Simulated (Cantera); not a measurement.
Cantera run:

```python
import numpy as np
import cantera as ct

gas_names = """
    C CCL CCL2 CCL3 CCL4 CH CHCL CHCL3 CH2 CH2CL2 CH3 CH3CL CH4 C2 C2CL2 C2CL4 C2CL6 C2H C2HCL
    C2H2,acetylene C2H2,vinylidene C2H3,vinyl C2H4 C2H5 C2H6 C3 C3H3,propargyl C3H4,allene C3H4,propyne
    C3H4,cyclo- C3H5,allyl C3H6,propylene C3H6,cyclo- C3H7,n-propyl C3H7,i-propyl C3H8 C4 C4H2
    C4H4,1,3-cyclo- C4H6,butadiene C4H6,2-butyne C4H6,cyclo- C4H8,1-butene C4H8,cis2-buten
    C4H8,tr2-butene C4H8,isobutene C4H8,cyclo- C4H9,n-butyl C4H9,i-butyl C4H9,s-butyl C4H9,t-butyl
    C4H10,isobutane C4H10,n-butane C5 C5H6,1,3cyclo- C5H8,cyclo- C5H10,1-pentene C5H10,cyclo-
    C5H11,pentyl C5H11,t-pentyl C5H12,n-pentane C5H12,i-pentane CH3C(CH3)2CH3 C6H2 C6H5,phenyl C6H6
    C6H10,cyclo- C6H12,1-hexene C6H12,cyclo- C6H13,n-hexyl C7H7,benzyl C7H8 C7H14,1-heptene
    C7H15,n-heptyl C7H16,n-heptane C8H8,styrene C8H10,ethylbenz C8H16,1-octene C8H17,n-octyl
    C8H18,isooctane C8H18,n-octane C9H19,n-nonyl C10H8,naphthale C10H21,n-decyl C12H9,o-bipheny
    C12H10,bipheny CL CL2 H HCL H2
""".split()
cond_names = """
    C(gr) C6H6(L) C7H8(L) C8H18(L),n-octa
""".split()


def load(file, names, dense=False):
    # The tables refer to 1 bar. Condensed volumes are neglected.
    table = {s.name: s for s in ct.Species.list_from_file(file)}
    out = []
    for n in names:
        d = dict(table[n].input_data)
        d["thermo"] = dict(d["thermo"], **{"reference-pressure": 1e5})
        if dense:
            d["equation-of-state"] = {"model": "constant-volume", "density": "1e6 g/cm^3"}
        out.append(ct.Species.from_dict(d))
    return out


gas = ct.Solution(thermo="ideal-gas", species=load("nasa_gas.yaml", gas_names))
cond = {s.name: ct.Solution(thermo="fixed-stoichiometry", species=[s], name=s.name)
        for s in load("nasa_condensed.yaml", cond_names, dense=True)}
atoms = {
    'CCl4': {'C': 1, 'CL': 4},
    'H2': {'H': 2},
}
top_T = {'C(gr)': 4500}  # K; cautious upper limits of use, not melting points


def equilibrate(T, P, feed):
    n = {}
    for name, mol in feed.items():
        for a, k in atoms[name].items():
            n[a] = n.get(a, 0.0) + k * mol
    gas.TPX = T, P, n
    mass = sum(n.values()) * gas.mean_molecular_weight
    gas.equilibrate("TP")
    valid = [c for c in cond.values() if c.min_temp <= T <= top_T.get(c.name, c.max_temp)]
    mix = ct.Mixture([(gas, mass / gas.mean_molecular_weight)] + [(c, 0.0) for c in valid])
    mix.T, mix.P = T, P
    mix.equilibrate("TP", solver="vcs", rtol=1e-11, max_steps=5000)
    return mix


results = []
feed = {'CCl4': 1, 'H2': 2.6}  # mol
P = 39  # Pa
for T in [2475, 2550, 2625, 2700, 2775, 2850, 2925]:
    mix = equilibrate(T, P, feed)
    results.append((T, P, feed, dict(zip(mix.species_names, mix.species_moles))))

top = {s: max(r[3][s] / sum(r[3][g] for g in gas_names) for r in results) for s in gas_names}
cols = sorted((s for s in top if top[s] > 0.001), key=lambda s: -top[s])[:9]
seen = [c for c in cond_names if any(r[3].get(c, 0) > 1e-12 for r in results)]
print("log10 of partial pressures in bar; condensed amounts in mol")
print(f"{'T/K':>10s}" + "".join(f"{s[:9]:>10s}" for s in cols + seen))
for T, P, feed, n in results:
    ng = sum(n[g] for g in gas_names)
    print(f"{T:10.4g}" + "".join(f"{np.log10(max(n[s] / ng * P / 1e5, 1e-99)):10.3f}" for s in cols)
          + "".join(f"{n.get(c, 0):10.4g}" for c in seen))
```

It prints:

```
log10 of partial pressures in bar; condensed amounts in mol
       T/K         H        CL       HCL        H2        C3         C        C2       C2H     C(gr)
      2475    -3.857    -3.816    -4.228    -4.418    -6.474    -6.930    -7.512    -7.036    0.9596
      2550    -3.787    -3.797    -4.420    -4.563    -5.973    -6.486    -7.004    -6.762     0.902
      2625    -3.742    -3.789    -4.632    -4.741    -5.500    -6.068    -6.526    -6.525    0.7355
      2700    -3.720    -3.791    -4.862    -4.948    -5.056    -5.674    -6.074    -6.321    0.2689
      2775    -3.706    -3.794    -5.088    -5.160    -4.946    -5.405    -5.855    -6.344         0
      2850    -3.696    -3.794    -5.303    -5.368    -4.993    -5.199    -5.748    -6.468         0
      2925    -3.692    -3.796    -5.514    -5.575    -5.062    -5.013    -5.662    -6.607         0
```

Cantera equilibrium calculation (NASA polynomials, part measured and part estimated; ideal gas, pure solids and liquids).
